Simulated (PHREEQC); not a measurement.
0.13 mol of Quartz (SiO2) reacts with 1 kg of water at 25 °C by the database's rate law, with 0.4 m² per mol, salt factor 1. O2 is buffered at 0.21 atm. The system is closed to CO2. Nothing may precipitate in this run.

Base run: PHREEQC, ion-association model, phreeqc.dat. Each further column changes one thing. The table gives dissolved Si (mol/kgw).

| time (s) | base | surface area ten times larger | temperature from 25 to 40 °C |
|---|---|---|---|
| 5000 | 5.28e-12 | 5.28e-11 | 3.01e-11 |
| 7920 | 8.37e-12 | 8.37e-11 | 4.76e-11 |
| 12600 | 1.33e-11 | 1.33e-10 | 7.58e-11 |
| 19900 | 2.10e-11 | 2.10e-10 | 1.20e-10 |
| 50000 | 5.28e-11 | 5.28e-10 | 3.01e-10 |
| 79200 | 8.37e-11 | 8.37e-10 | 4.76e-10 |
| 126000 | 1.33e-10 | 1.33e-9 | 7.58e-10 |
| 199000 | 2.10e-10 | 2.10e-9 | 1.20e-9 |
| 315000 | 3.33e-10 | 3.33e-9 | 1.89e-9 |
| 500000 | 5.28e-10 | 5.28e-9 | 3.01e-9 |
| 1260000 | 1.33e-9 | 1.33e-8 | 7.58e-9 |
| 1990000 | 2.10e-9 | 2.10e-8 | 1.20e-8 |
| 3150000 | 3.33e-9 | 3.33e-8 | 1.89e-8 |
| 5000000 | 5.28e-9 | 5.28e-8 | 3.01e-8 |

 At this temperature some constants are extrapolated from 25 °C, and those without enthalpy data are left unchanged.
